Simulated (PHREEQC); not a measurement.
Part of a PHREEQC output (ion-association model, wateq4f.dat) (species under 1e-09 mol/kgw left out):

```
Initial solution 1.

-----------------------------Solution composition------------------------------

	Elements           Molality       Moles

	F                 1.300e-03   1.300e-03
	Na                2.013e-01   2.013e-01
	P                 2.000e-01   2.000e-01

----------------------------Description of solution----------------------------

                                       pH  =   4.414      Charge balance
                                       pe  =   4.000
                        Activity of water  =   0.993
                 Ionic strength (mol/kgw)  =   2.020e-01
                       Mass of water (kg)  =   1.000e+00
                 Total alkalinity (eq/kg)  =   1.038e-15
                       Temperature (°C)  =  25.00
                  Electrical balance (eq)  =  -8.131e-15
 Percent error, 100*(Cat-|An|)/(Cat+|An|)  =  -0.00
                               Iterations  =  10
                                  Total H  = 1.114124e+02
                                  Total O  = 5.630622e+01

----------------------------Distribution of species----------------------------

                                               Log       Log       Log    mole V
   Species          Molality    Activity  Molality  Activity     Gamma  cm³/mol

   H+              4.834e-05   3.854e-05    -4.316    -4.414    -0.098      0.00
   H2O             5.551e+01   9.932e-01     1.744    -0.003     0.000     18.07
F             1.300e-03
   F-              1.185e-03   8.365e-04    -2.926    -3.078    -0.151     (0)
   NaF             6.868e-05   7.195e-05    -4.163    -4.143     0.020     (0)
   HF              4.615e-05   4.835e-05    -4.336    -4.316     0.020     (0)
   HF2-            2.198e-07   1.552e-07    -6.658    -6.809    -0.151     (0)
   H2F2            5.816e-09   6.092e-09    -8.235    -8.215     0.020     (0)
Na            2.013e-01
   Na+             2.011e-01   1.495e-01    -0.697    -0.825    -0.129     (0)
   NaHPO4-         9.310e-05   6.941e-05    -4.031    -4.159    -0.128     (0)
   NaF             6.868e-05   7.195e-05    -4.163    -4.143     0.020     (0)
P             2.000e-01
   H2PO4-          1.983e-01   1.478e-01    -0.703    -0.830    -0.128     (0)
   HPO4-2          8.024e-04   2.382e-04    -3.096    -3.623    -0.528     (0)
   H3PO4           8.008e-04   8.389e-04    -3.097    -3.076     0.020     (0)
   NaHPO4-         9.310e-05   6.941e-05    -4.031    -4.159    -0.128     (0)

------------------------------Saturation indices-------------------------------

  Phase               SI** log IAP   log K(298 K,   1 atm)

  H2(g)           -16.83    -19.98   -3.15  H2
  H2O(g)           -1.51     -0.00    1.51  H2O
  O2(g)           -49.54    -52.43   -2.89  O2

**For a gas, SI = log10(fugacity). Fugacity = pressure * phi / 1 atm.
  For ideal gases, phi = 1.
```

**Question.** What share of the F does its main species hold, and what mean charge does dissolved F carry?

**Answer.** F- holds 91 % of the F; over all its species the charge per F is -0.91.

Precipitation was switched off in this run. Complexes and solids missing from the database can't appear. H3PO4, which wateq4f.dat lacks, is added to it with the constant of phreeqc.dat. Rows of some solids may be left out of the saturation table. The pe isn't typed and stays at its default of 4, so the indices of metals, sulfur and redox gases mean little.
